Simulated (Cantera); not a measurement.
Cantera with NASA thermochemical tables; ideal gases at 1 bar, condensed phases pure. Values are per mole of reaction as written; species without (g) are pure solids or liquids, kept so even where they would boil at 1 bar.

Q: Between 1000 and 1250 K, where is each reaction favourable under standard conditions?
- 2 HBO2(g) + N2(g) ⇌ 2 NO2(g) + 2 B + H2(g)
- 3 H2(g) + B2O3(g) ⇌ 2 B + 3 H2O(g)

A: 
- 2 HBO2(g) + N2(g) ⇌ 2 NO2(g) + 2 B + H2(g): ΔG° is 1229 kJ at 1000 K and 1235 kJ at 1250 K; it stays positive (K < 1). ΔH° is 1209 kJ and ΔS° -21 J/K at 1250 K.
- 3 H2(g) + B2O3(g) ⇌ 2 B + 3 H2O(g): ΔG° is 221 kJ at 1000 K and 253 kJ at 1250 K; it stays positive (K < 1). ΔH° is 93 kJ and ΔS° -128 J/K at 1250 K.
